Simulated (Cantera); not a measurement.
Adiabatic ignition

An adiabatic, constant-pressure homogeneous reactor starts with 3.00 % CH4, 0.282 % H2, 15.7 % O2, 59.1 % N2, 21.9 % CO2, at 1048 K and 0.440 bar.

Detailed kinetics in Cantera: GRI-Mech 3.0 (53 species, 325 reactions).

| t (s) | T (K) | x CH4 | x H2 | x O2 | x CO | x H2O2 | x CH2CO |
|---|---|---|---|---|---|---|---|
| 2.00e-6 | 1048 | 0.0300 | 0.00282 | 0.157 | <1e-12 | <1e-12 | <1e-12 |
| 5.79e-6 | 1048 | 0.0300 | 0.00282 | 0.157 | <1e-12 | <1e-12 | <1e-12 |
| 1.68e-5 | 1048 | 0.0300 | 0.00282 | 0.157 | <1e-12 | <1e-12 | <1e-12 |
| 4.85e-5 | 1048 | 0.0300 | 0.00282 | 0.157 | <1e-12 | <1e-12 | <1e-12 |
| 0.000140 | 1048 | 0.0300 | 0.00282 | 0.157 | <1e-12 | <1e-12 | <1e-12 |
| 0.000406 | 1048 | 0.0300 | 0.00282 | 0.157 | 1.79e-12 | 6.22e-12 | <1e-12 |
| 0.00118 | 1048 | 0.0300 | 0.00282 | 0.157 | 8.80e-12 | 5.04e-11 | <1e-12 |
| 0.00340 | 1048 | 0.0300 | 0.00282 | 0.157 | 6.52e-11 | 3.91e-10 | <1e-12 |
| 0.00985 | 1048 | 0.0300 | 0.00282 | 0.157 | 9.96e-10 | 3.07e-9 | <1e-12 |
| 0.0285 | 1048 | 0.0300 | 0.00281 | 0.157 | 2.06e-7 | 4.91e-8 | 1.77e-11 |
| 0.0825 | 1049 | 0.0298 | 0.00277 | 0.157 | 1.18e-5 | 1.84e-7 | 8.98e-9 |
| 0.239 | 1651 | <1e-12 | 1.17e-5 | 0.0962 | 0.000168 | 1.32e-8 | <1e-12 |
| 0.691 | 1653 | <1e-12 | 3.71e-6 | 0.0962 | 4.75e-5 | 6.00e-9 | <1e-12 |
| 2.00 | 1653 | <1e-12 | 3.71e-6 | 0.0962 | 4.75e-5 | 6.00e-9 | <1e-12 |
x: mole fraction; the columns are a selection and need not sum to one.

```
Property                                                             Value
---------------------------------  ---------------------------------------
time of steepest temperature rise                                  0.214 s
temperature at 2.00 s                                               1653 K
equilibrium temperature                                             1650 K
x(CH4) at 2.00 s                     <1e-12 (gas-phase equilibrium <1e-12)
x(H2) at 2.00 s                    3.71e-6 (gas-phase equilibrium 3.61e-6)
x(O2) at 2.00 s                      0.0962 (gas-phase equilibrium 0.0955)
```
